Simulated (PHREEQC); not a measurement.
Part of a PHREEQC output (ion-association model, phreeqc.dat) (species under 1e-09 mol/kgw left out):

```
Initial solution 1.

-----------------------------Solution composition------------------------------

	Elements           Molality       Moles

	F                 4.300e-03   4.300e-03

----------------------------Description of solution----------------------------

                                       pH  =   2.858      Charge balance
                                       pe  =   4.000
    Specific Conductance (µS/cm,  25°C)  = 565
                        Density (g/cm³)  =   0.99709
                               Volume (L)  =   1.00300
                        Activity of water  =   1.000
                 Ionic strength (mol/kgw)  =   1.443e-03
                       Mass of water (kg)  =   1.000e+00
                 Total alkalinity (eq/kg)  =  -4.300e-03
                       Temperature (°C)  =  25.00
                  Electrical balance (eq)  =  -1.128e-15
 Percent error, 100*(Cat-|An|)/(Cat+|An|)  =  -0.00
                               Iterations  =   7
                                  Total H  = 1.110167e+02
                                  Total O  = 5.550622e+01

----------------------------Distribution of species----------------------------

                                               Log       Log       Log    mole V
   Species          Molality    Activity  Molality  Activity     Gamma  cm³/mol

   H+              1.443e-03   1.386e-03    -2.841    -2.858    -0.017      0.00
   H2O             5.551e+01   9.999e-01     1.744    -0.000     0.000     18.07
F             4.300e-03
   HF              2.842e-03   2.843e-03    -2.546    -2.546     0.000     12.50
   F-              1.427e-03   1.367e-03    -2.846    -2.864    -0.019     -1.31
   HF2-            1.556e-05   1.492e-05    -4.808    -4.826    -0.018     22.07

------------------------------Saturation indices-------------------------------

  Phase               SI** log IAP   log K(298 K,   1 atm)

  H2(g)           -13.77    -16.87   -3.10  H2
  H2O(g)           -1.50     -0.00    1.50  H2O
  O2(g)           -55.75    -58.65   -2.89  O2

**For a gas, SI = log10(fugacity). Fugacity = pressure * phi / 1 atm.
  For ideal gases, phi = 1.
```

Task: What share of the F does its main species hold, and what mean charge does dissolved F carry?

Result: HF holds 66 % of the F; over all its species the charge per F is -0.34.

This is a speciation only: nothing precipitates in the calculation. Species that the database lacks are ignored. Rows of some solids may be left out of the saturation table. The pe isn't typed and stays at its default of 4, so the indices of metals, sulfur and redox gases mean little.
